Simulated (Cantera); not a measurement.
Charge: 1 mol TiO₂, 1.8 mol CH₄, 0.65 mol N₂, at 2327 °C and 0.00890 bar.

Method: chemical equilibrium by Gibbs-energy minimisation in Cantera with the NASA 1993 tables (ideal gas, pure condensed phases). Candidate condensed phases: C, C₆H₆, C₇H₈, C₈H₁₈, H₂O, Ti, TiC, TiN, TiO, TiO₂, Ti₂O₃, Ti₃O₅, Ti₄O₇; 139 gas species. Equilibrium is a limit: real reactors are often held back by kinetics, nucleation or transport.

Base state: H₂ 0.333, H 0.235, CO 0.225, Ti 0.100, N₂ 0.0814, TiO 0.0250, TiO₂ 2.39e-5, H₂O 1.93e-5 (mole fractions); condensed: gas only.

Problem. What changes in the equilibrium state with this change: temperature from 2327 °C to 1500 °C?

Solution. 
```tsv
species	before	after
H₂	0.333	0.639
CO	0.225	0.320
N₂	0.0814	0.0385
H	0.235	0.00241
Ti	0.100	1.78e-8
TiO	0.0250	6.57e-7
TiO₂	2.39e-5	2.32e-8
CO₂	2.02e-6	1.78e-5
H₂O	1.93e-5	0.000132
TiN(s), mol	0	0.867
Ti₂O₃(s), mol	0	0.0664
```
Mutual solubility and eutectic melting of coexisting phases are not modelled. TiN: taken at fixed stoichiometry.

Problem. What changes in the equilibrium state with this change: pressure from 0.00890 bar to 1.00 bar?

Solution. 
```tsv
species	before	after
H₂	0.333	0.612
CO	0.225	0.313
N₂	0.0814	0.0435
H	0.235	0.0300
Ti	0.100	0.000316
TiO	0.0250	0.000776
H₂O	1.93e-5	0.000350
HCN	9.83e-6	0.000154
TiN(s), mol	0	0.799
TiO(l), mol	0	0.194
```
Mutual solubility and eutectic melting of coexisting phases are not modelled. TiN, TiO: taken at fixed stoichiometry. Condensed phases not in the tables: solid solutions among these carbides, nitrides and lower oxides.

Problem. What changes in the equilibrium state with this change: temperature from 2327 °C to 1727 °C?

Solution. 
| species | before | after |
|---|---|---|
| H₂ | 0.333 | 0.626 |
| CO | 0.225 | 0.316 |
| N₂ | 0.0814 | 0.0439 |
| H | 0.235 | 0.0136 |
| Ti | 0.100 | 7.24e-6 |
| TiO | 0.0250 | 7.94e-5 |
| TiO₂ | 2.39e-5 | 1.35e-6 |
| CO₂ | 2.02e-6 | 1.59e-5 |
| TiN(s), mol | 0 | 0.801 |
| TiO(s), mol | 0 | 0.199 |
Mutual solubility and eutectic melting of coexisting phases are not modelled. TiN, TiO: taken at fixed stoichiometry. Condensed phases not in the tables: solid solutions among these carbides, nitrides and lower oxides.
